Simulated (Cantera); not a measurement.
Feed: 1 mol CO, 0.031 mol NH₃, held at 0.00110 bar.

Method: chemical equilibrium by Gibbs-energy minimisation in Cantera with the NASA 1993 tables (ideal gas, pure condensed phases). Candidate condensed phases: C, C₆H₆, C₇H₈, C₈H₁₈, H₂O; 169 gas species. Ions and electrons are included (thermal ionisation). Kinetics and transport are ignored. All values below are at 3000 K.

Base state: CO 0.902, H 0.0833, N₂ 0.0140, H₂ 0.000306, N 4.96e-5, O 4.76e-5, C 3.90e-5 (mole fractions); condensed: gas only.

Question: What changes in the equilibrium state with this change: NH₃ from 0.031 to 0.073 mol?

Answer: 
```json
[
 {"species": "CO", "before": "0.902", "after": "0.797"},
 {"species": "H", "before": "0.0833", "after": "0.172"},
 {"species": "N₂", "before": "0.0140", "after": "0.0291"},
 {"species": "H₂", "before": "0.000306", "after": "0.00131"},
 {"species": "N", "before": "4.96e-5", "after": "7.16e-5"},
 {"species": "CN", "before": "9.82e-6", "after": "1.27e-5"},
 {"species": "C", "before": "3.90e-5", "after": "3.50e-5"},
 {"species": "O", "before": "4.76e-5", "after": "4.69e-5"}
]
```
